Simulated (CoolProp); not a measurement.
CHF3 (R23) at 298.15 K and 2.7 MPa is throttled through a valve to 0.203 MPa with no heat exchange. Each further row changes one setting.

Values from CoolProp's reference Helmholtz-energy equation of state, Penoncello 2003.

| case | temperature change (K) | final density (kg/m³) |
|---|---|---|
| as stated | -40.6 | 6.81 |
| outlet pressure 0.0609 MPa | -43.5 | 2.03 |
| outlet pressure 0.264 MPa | -39.4 | 8.89 |
